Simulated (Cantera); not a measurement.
Cantera run:

```python
import numpy as np
import cantera as ct

gas_names = """
    O2 H2O
""".split()
cond_names = """
    Fe(a) FeO(s) Fe(OH)2(s) Fe(OH)3(s) Fe2O3(s) Fe3O4(s)
""".split()


# ... load() reads the species with a 1 bar reference pressure and builds the phases ...
species = {s.name: s for s in load("nasa_gas.yaml", gas_names) + load("nasa_condensed.yaml", cond_names)}
T = 750
g = {n: (s.thermo.h(T) - T * s.thermo.s(T)) / (ct.gas_constant * T * np.log(10)) for n, s in species.items()}
valid = cond_names  # the entries whose range holds T


def stable(la, lb):
    # potentials (over RT ln 10) of the two non-metals from log10 p(O2) and log10 p(H2O) in bar
    mu = {}
    mu["O"] = (g["O2"] + la) / 2
    mu["H"] = (g["H2O"] + lb - 1 * mu["O"]) / 2
    cost = {}
    for n in valid:
        c = species[n].composition
        cost[n] = (g[n] - sum(c.get(e, 0) * m for e, m in mu.items())) / c["Fe"]
    return min(cost, key=cost.get)


results = []
for lb in [0, -2.4, -4.7, -7.1, -9.5, -11.8, -14.2, -16.5, -18.9, -21.3, -23.6, -26]:
    row = [stable(la, lb) for la in [-26, -24.9, -23.7, -22.6, -21.5, -20.3, -19.2, -18.1, -17, -15.8, -14.7, -13.6, -12.4, -11.3, -10.2, -9, -7.9, -6.8, -5.7, -4.5, -3.4, -2.3, -1.1, 0]]
    results.append(row)
    print(f"{lb:6.1f}  " + " ".join(f"{valid.index(n):x}" for n in row))
print("key: " + ", ".join(f"{i:x} {n}" for i, n in enumerate(valid)))
```

Output:

```
   0.0  5 5 5 5 5 5 5 4 4 4 4 4 4 4 4 4 4 4 4 4 4 4 4 4
  -2.4  5 5 5 5 5 5 5 4 4 4 4 4 4 4 4 4 4 4 4 4 4 4 4 4
  -4.7  5 5 5 5 5 5 5 4 4 4 4 4 4 4 4 4 4 4 4 4 4 4 4 4
  -7.1  5 5 5 5 5 5 5 4 4 4 4 4 4 4 4 4 4 4 4 4 4 4 4 4
  -9.5  5 5 5 5 5 5 5 4 4 4 4 4 4 4 4 4 4 4 4 4 4 4 4 4
 -11.8  5 5 5 5 5 5 5 4 4 4 4 4 4 4 4 4 4 4 4 4 4 4 4 4
 -14.2  5 5 5 5 5 5 5 4 4 4 4 4 4 4 4 4 4 4 4 4 4 4 4 4
 -16.5  5 5 5 5 5 5 5 4 4 4 4 4 4 4 4 4 4 4 4 4 4 4 4 4
 -18.9  5 5 5 5 5 5 5 4 4 4 4 4 4 4 4 4 4 4 4 4 4 4 4 4
 -21.3  5 5 5 5 5 5 5 4 4 4 4 4 4 4 4 4 4 4 4 4 4 4 4 4
 -23.6  5 5 5 5 5 5 5 4 4 4 4 4 4 4 4 4 4 4 4 4 4 4 4 4
 -26.0  5 5 5 5 5 5 5 4 4 4 4 4 4 4 4 4 4 4 4 4 4 4 4 4
key: 0 Fe(a), 1 FeO(s), 2 Fe(OH)2(s), 3 Fe(OH)3(s), 4 Fe2O3(s), 5 Fe3O4(s)
```

Source: NASA polynomial tables (part measured, part estimated), evaluated in Cantera. FeO: taken at fixed stoichiometry.
